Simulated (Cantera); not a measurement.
A closed system holds: 1 mol CH3OH, 1.7 mol O2, 0.28 mol N2, held at 2423.15 K and 570000 Pa.

Equilibrium computed with Cantera from the NASA thermochemical tables; the gas is ideal and each condensed phase is pure. Rates play no part.

| species | before | after |
|---|---|---|
| CO | 0.0114 | 0.390 |
| H2O | 0.558 | 0.250 |
| H2 | 0.00389 | 0.215 |
| O2 | 0.0592 | 3.90e-6 |
| OH | 0.0126 | 0.000758 |
| CO2 | 0.273 | 0.0760 |
| N2 | 0.0779 | 0.0653 |
| HO2 | 1.65e-5 | 8.06e-9 |
| NO | 0.00334 | 2.48e-5 |
| O | 0.000999 | 8.11e-6 |
| H | 0.000463 | 0.00344 |
Gas species are given as mole fractions.

Question: What was changed between the two runs?
(A) pressure from 570000 Pa to 670 Pa
(B) pressure from 570000 Pa to 13300 Pa
(C) CH3OH replaced by C2H4
(D) temperature from 2423.15 K to 975 K

Answer: C, CH3OH replaced by C2H4
